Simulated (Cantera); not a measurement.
What does this Cantera script print?

```python
import numpy as np
import cantera as ct

gas_names = """
    C CCL CCL2 CCL3 CCL4 CH CHCL CHCL3 CH2 CH2CL2 CH3 CH3CL CH4 C2 C2CL2 C2CL4 C2CL6 C2H C2HCL
    C2H2,acetylene C2H2,vinylidene C2H3,vinyl C2H4 C2H5 C2H6 C3 C3H3,propargyl C3H4,allene C3H4,propyne
    C3H4,cyclo- C3H5,allyl C3H6,propylene C3H6,cyclo- C3H7,n-propyl C3H7,i-propyl C3H8 C4 C4H2
    C4H4,1,3-cyclo- C4H6,butadiene C4H6,2-butyne C4H6,cyclo- C4H8,1-butene C4H8,cis2-buten
    C4H8,tr2-butene C4H8,isobutene C4H8,cyclo- C4H9,n-butyl C4H9,i-butyl C4H9,s-butyl C4H9,t-butyl
    C4H10,isobutane C4H10,n-butane C5 C5H6,1,3cyclo- C5H8,cyclo- C5H10,1-pentene C5H10,cyclo-
    C5H11,pentyl C5H11,t-pentyl C5H12,n-pentane C5H12,i-pentane CH3C(CH3)2CH3 C6H2 C6H5,phenyl C6H6
    C6H10,cyclo- C6H12,1-hexene C6H12,cyclo- C6H13,n-hexyl C7H7,benzyl C7H8 C7H14,1-heptene
    C7H15,n-heptyl C7H16,n-heptane C8H8,styrene C8H10,ethylbenz C8H16,1-octene C8H17,n-octyl
    C8H18,isooctane C8H18,n-octane C9H19,n-nonyl C10H8,naphthale C10H21,n-decyl C12H9,o-bipheny
    C12H10,bipheny CL CL2 H HCL H2 Si SiC SiC2 SiC4H12 SiCL SiCL2 SiCL3 SiCL4 SiH SiHCL3 SiH2 SiH2CL2
    SiH3 SiH3CL SiH4 Si2 Si2C Si3
""".split()
cond_names = """
    C(gr) C6H6(L) C7H8(L) C8H18(L),n-octa Si(cr) Si(L) SiC(b)
""".split()


def load(file, names, dense=False):
    # The tables refer to 1 bar. Condensed volumes are neglected.
    table = {s.name: s for s in ct.Species.list_from_file(file)}
    out = []
    for n in names:
        d = dict(table[n].input_data)
        d["thermo"] = dict(d["thermo"], **{"reference-pressure": 1e5})
        if dense:
            d["equation-of-state"] = {"model": "constant-volume", "density": "1e6 g/cm^3"}
        out.append(ct.Species.from_dict(d))
    return out


gas = ct.Solution(thermo="ideal-gas", species=load("nasa_gas.yaml", gas_names))
cond = {s.name: ct.Solution(thermo="fixed-stoichiometry", species=[s], name=s.name)
        for s in load("nasa_condensed.yaml", cond_names, dense=True)}
atoms = {
    'CH3SiCl3': {'C': 1, 'H': 3, 'Si': 1, 'CL': 3},
    'HCl': {'H': 1, 'CL': 1},
    'H2': {'H': 2},
}
top_T = {'C(gr)': 4500, 'SiC(b)': 3050}  # K; cautious upper limits of use, not melting points


def equilibrate(T, P, feed):
    n = {}
    for name, mol in feed.items():
        for a, k in atoms[name].items():
            n[a] = n.get(a, 0.0) + k * mol
    gas.TPX = T, P, n
    mass = sum(n.values()) * gas.mean_molecular_weight
    gas.equilibrate("TP")
    valid = [c for c in cond.values() if c.min_temp <= T <= top_T.get(c.name, c.max_temp)]
    mix = ct.Mixture([(gas, mass / gas.mean_molecular_weight)] + [(c, 0.0) for c in valid])
    mix.T, mix.P = T, P
    mix.equilibrate("TP", solver="vcs", rtol=1e-11, max_steps=5000)
    return mix


results = []
feed = {'CH3SiCl3': 1, 'HCl': 0.88, 'H2': 170}  # mol
P = 1600  # Pa
for T in [1400, 1500, 1600, 1700, 1800, 1900, 2000, 2100, 2200, 2300]:
    mix = equilibrate(T, P, feed)
    results.append((T, P, feed, dict(zip(mix.species_names, mix.species_moles))))
    x = sorted(zip(gas.X, gas.species_names), reverse=True)
    print(f"T = {T:g} K  P = {P:g} Pa  gas = {mix.phase_moles(0):.4g} mol")
    print("   x: " + "  ".join(f"{s} {v:.3e}" for v, s in x if v > 1e-06))
    print("   condensed (mol): " + ("  ".join(f"{mix.phase(i).name} {mix.phase_moles(i):.4g}"
          for i in range(1, mix.n_phases) if mix.phase_moles(i) > 1e-12) or "none"))
```

It prints:

```
T = 1400 K  P = 1600 Pa  gas = 173.9 mol
   x: H2 9.776e-01  HCL 2.227e-02  H 3.802e-05  SiCL2 2.184e-05  CH4 2.171e-05
   condensed (mol): SiC(b) 0.9961
T = 1500 K  P = 1600 Pa  gas = 173.9 mol
   x: H2 9.776e-01  HCL 2.226e-02  H 1.376e-04  SiCL2 2.380e-05  CH4 1.959e-05  CL 2.526e-06  C2H2,acetylene 2.194e-06
   condensed (mol): SiC(b) 0.9958
T = 1600 K  P = 1600 Pa  gas = 173.9 mol
   x: H2 9.773e-01  HCL 2.224e-02  H 4.249e-04  SiCL2 3.185e-05  CH4 1.436e-05  C2H2,acetylene 8.906e-06  CL 7.647e-06
   condensed (mol): SiC(b) 0.9944
T = 1700 K  P = 1600 Pa  gas = 174 mol
   x: H2 9.766e-01  HCL 2.218e-02  H 1.151e-03  SiCL2 4.926e-05  C2H2,acetylene 2.117e-05  CL 2.033e-05  CH4 9.084e-06  Si 1.158e-06
   condensed (mol): SiC(b) 0.991
T = 1800 K  P = 1600 Pa  gas = 174.1 mol
   x: H2 9.749e-01  HCL 2.208e-02  H 2.795e-03  SiCL2 7.517e-05  CL 4.845e-05  C2H2,acetylene 4.199e-05  Si 9.647e-06  CH4 5.799e-06  SiCL 2.362e-06  SiH2 1.418e-06  SiH 1.374e-06
   condensed (mol): SiC(b) 0.9843
T = 1900 K  P = 1600 Pa  gas = 174.4 mol
   x: H2 9.715e-01  HCL 2.193e-02  H 6.184e-03  CL 1.053e-04  SiCL2 1.018e-04  C2H2,acetylene 8.849e-05  Si 5.993e-05  SiCL 8.320e-06  SiH 6.486e-06  SiH2 4.308e-06  CH4 4.145e-06  Si2C 1.051e-06
   condensed (mol): SiC(b) 0.968
T = 2000 K  P = 1600 Pa  gas = 175.1 mol
   x: H2 9.648e-01  HCL 2.170e-02  H 1.263e-02  Si 2.723e-04  C2H2,acetylene 2.225e-04  CL 2.115e-04  SiCL2 1.169e-04  SiH 2.295e-05  SiCL 2.262e-05  SiH2 1.025e-05  Si2C 7.465e-06  CH4 3.464e-06  SiC2 3.385e-06
   condensed (mol): SiC(b) 0.9188
T = 2100 K  P = 1600 Pa  gas = 176.2 mol
   x: H2 9.523e-01  H 2.404e-02  HCL 2.133e-02  Si 9.708e-04  C2H2,acetylene 6.168e-04  CL 3.962e-04  SiCL2 1.191e-04  SiH 6.501e-05  SiCL 5.042e-05  Si2C 3.972e-05  SiC2 2.805e-05  SiH2 2.023e-05  CH4 3.205e-06  CH3 1.577e-06  Si2 1.473e-06
   condensed (mol): SiC(b) 0.7645
T = 2200 K  P = 1600 Pa  gas = 178.4 mol
   x: H2 9.302e-01  H 4.294e-02  HCL 2.073e-02  Si 2.957e-03  C2H2,acetylene 1.667e-03  CL 6.962e-04  SiC2 1.988e-04  Si2C 1.735e-04  SiH 1.596e-04  SiCL2 1.143e-04  SiCL 9.939e-05  SiH2 3.558e-05  Si2 6.075e-06  CH4 3.044e-06  CH3 2.692e-06  C2H 2.666e-06  C4H2 1.217e-06
   condensed (mol): SiC(b) 0.2999
T = 2300 K  P = 1600 Pa  gas = 181.5 mol
   x: H2 8.986e-01  H 7.253e-02  HCL 2.000e-02  Si 4.449e-03  C2H2,acetylene 2.299e-03  CL 1.162e-03  SiC2 3.635e-04  SiH 1.959e-04  Si2C 1.480e-04  SiCL 1.002e-04  SiCL2 5.957e-05  SiH2 3.202e-05  C2H 8.379e-06  Si2 6.559e-06  CH3 3.227e-06  C4H2 2.408e-06  CH4 2.128e-06
   condensed (mol): none
```

These are equilibrium values from Cantera (NASA tables, ideal gas, pure condensed phases), not measurements of a reactor. The feed counts by its element totals alone. The tables' values for SiCl are old estimates; treat these amounts as uncertain. Gases not in the tables: Si2H6 and higher silanes.
